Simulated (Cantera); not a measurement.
What does this Cantera script print?

```python
import numpy as np
import cantera as ct

gas_names = """
    C CCL CCL2 CCL3 CCL4 CH CHCL CHCL3 CH2 CH2CL2 CH3 CH3CL CH4 C2 C2CL2 C2CL4 C2CL6 C2H C2HCL
    C2H2,acetylene C2H2,vinylidene C2H3,vinyl C2H4 C2H5 C2H6 C3 C3H3,propargyl C3H4,allene C3H4,propyne
    C3H4,cyclo- C3H5,allyl C3H6,propylene C3H6,cyclo- C3H7,n-propyl C3H7,i-propyl C3H8 C4 C4H2
    C4H4,1,3-cyclo- C4H6,butadiene C4H6,2-butyne C4H6,cyclo- C4H8,1-butene C4H8,cis2-buten
    C4H8,tr2-butene C4H8,isobutene C4H8,cyclo- C4H9,n-butyl C4H9,i-butyl C4H9,s-butyl C4H9,t-butyl
    C4H10,isobutane C4H10,n-butane C5 C5H6,1,3cyclo- C5H8,cyclo- C5H10,1-pentene C5H10,cyclo-
    C5H11,pentyl C5H11,t-pentyl C5H12,n-pentane C5H12,i-pentane CH3C(CH3)2CH3 C6H2 C6H5,phenyl C6H6
    C6H10,cyclo- C6H12,1-hexene C6H12,cyclo- C6H13,n-hexyl C7H7,benzyl C7H8 C7H14,1-heptene
    C7H15,n-heptyl C7H16,n-heptane C8H8,styrene C8H10,ethylbenz C8H16,1-octene C8H17,n-octyl
    C8H18,isooctane C8H18,n-octane C9H19,n-nonyl C10H8,naphthale C10H21,n-decyl C12H9,o-bipheny
    C12H10,bipheny CL CL2 H HCL H2 Si SiC SiC2 SiC4H12 SiCL SiCL2 SiCL3 SiCL4 SiH SiHCL3 SiH2 SiH2CL2
    SiH3 SiH3CL SiH4 Si2 Si2C Si3
""".split()
cond_names = """
    C(gr) C6H6(L) C7H8(L) C8H18(L),n-octa Si(cr) Si(L) SiC(b)
""".split()


def load(file, names, dense=False):
    # The tables refer to 1 bar. Condensed volumes are neglected.
    table = {s.name: s for s in ct.Species.list_from_file(file)}
    out = []
    for n in names:
        d = dict(table[n].input_data)
        d["thermo"] = dict(d["thermo"], **{"reference-pressure": 1e5})
        if dense:
            d["equation-of-state"] = {"model": "constant-volume", "density": "1e6 g/cm^3"}
        out.append(ct.Species.from_dict(d))
    return out


gas = ct.Solution(thermo="ideal-gas", species=load("nasa_gas.yaml", gas_names))
cond = {s.name: ct.Solution(thermo="fixed-stoichiometry", species=[s], name=s.name)
        for s in load("nasa_condensed.yaml", cond_names, dense=True)}
atoms = {
    'SiHCl3': {'Si': 1, 'H': 1, 'CL': 3},
    'C3H8': {'C': 3, 'H': 8},
    'H2': {'H': 2},
}
top_T = {'C(gr)': 4500, 'SiC(b)': 3050}  # K; cautious upper limits of use, not melting points


def equilibrate(T, P, feed):
    n = {}
    for name, mol in feed.items():
        for a, k in atoms[name].items():
            n[a] = n.get(a, 0.0) + k * mol
    gas.TPX = T, P, n
    mass = sum(n.values()) * gas.mean_molecular_weight
    gas.equilibrate("TP")
    valid = [c for c in cond.values() if c.min_temp <= T <= top_T.get(c.name, c.max_temp)]
    mix = ct.Mixture([(gas, mass / gas.mean_molecular_weight)] + [(c, 0.0) for c in valid])
    mix.T, mix.P = T, P
    mix.equilibrate("TP", solver="vcs", rtol=1e-11, max_steps=5000)
    return mix


results = []
T = 2225  # K
P = 98000  # Pa
for m in [0.017, 0.027, 0.041, 0.063, 0.096, 0.15, 0.23, 0.35, 0.53, 0.82]:
    feed = {'SiHCl3': 1, 'C3H8': m, 'H2': 1700}  # mol
    mix = equilibrate(T, P, feed)
    results.append((T, P, feed, dict(zip(mix.species_names, mix.species_moles))))

top = {s: max(r[3][s] / sum(r[3][g] for g in gas_names) for r in results) for s in gas_names}
cols = sorted((s for s in top if top[s] > 0.001), key=lambda s: -top[s])[:8]
seen = [c for c in cond_names if any(r[3].get(c, 0) > 1e-12 for r in results)]
print("log10 of partial pressures in bar; condensed amounts in mol")
print(f"{'n(C3H8)':>10s}" + "".join(f"{s[:9]:>10s}" for s in cols + seen))
for T, P, feed, n in results:
    ng = sum(n[g] for g in gas_names)
    print(f"{feed['C3H8']:10.4g}" + "".join(f"{np.log10(max(n[s] / ng * P / 1e5, 1e-99)):10.3f}" for s in cols)
          + "".join(f"{n.get(c, 0):10.4g}" for c in seen))
```

It prints:

```
log10 of partial pressures in bar; condensed amounts in mol
   n(C3H8)        H2         H       HCL    SiC(b)
     0.017    -0.013    -2.195    -2.769         0
     0.027    -0.013    -2.195    -2.769         0
     0.041    -0.013    -2.195    -2.769         0
     0.063    -0.013    -2.195    -2.769         0
     0.096    -0.013    -2.195    -2.769         0
      0.15    -0.013    -2.195    -2.769         0
      0.23    -0.013    -2.195    -2.769   0.04189
      0.35    -0.013    -2.195    -2.769    0.1871
      0.53    -0.013    -2.195    -2.769    0.3382
      0.82    -0.013    -2.195    -2.768    0.4816
```

Method: chemical equilibrium by Gibbs-energy minimisation in Cantera with the NASA 1993 tables (ideal gas, pure condensed phases). Gases not in the tables: Si2H6 and higher silanes.
